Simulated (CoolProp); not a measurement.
A single-stage vapour-compression cycle with R1234yf: evaporating at 265.15 K (dew point), condensing at 302.15 K (bubble point), superheat 2 K, subcooling 2 K, compressor efficiency 0.7, no pressure losses. Each further row changes one setting.

Computed with CoolProp (reference Helmholtz-energy equation of state, Lemmon 2022).

```tsv
case	cooling COP	pressure ratio	discharge temperature (K)	refrigerating effect (kJ/kg)	volumetric capacity (kJ/m³)
as stated	4.12	3.20	310.2	124	1650
evaporating temperature 270.15 K	[?]	2.68	309.1	127	[?]
condensing temperature 297.15 K	4.94	2.78	[?]	131	1740
subcooling 7 K	[?]	3.20	310.2	131	1740
superheat 12 K	[?]	3.20	320.2	[?]	1680
compressor efficiency 0.6	3.53	3.20	[?]	124	1650
```

Task: What belongs in the gaps?

Result: 
- evaporating temperature 270.15 K, cooling COP: 4.98
- evaporating temperature 270.15 K, volumetric capacity (kJ/m³): 2010
- condensing temperature 297.15 K, discharge temperature (K): 304.8
- subcooling 7 K, cooling COP: 4.35
- superheat 12 K, cooling COP: 4.19
- superheat 12 K, refrigerating effect (kJ/kg): 133
- compressor efficiency 0.6, discharge temperature (K): 314.9
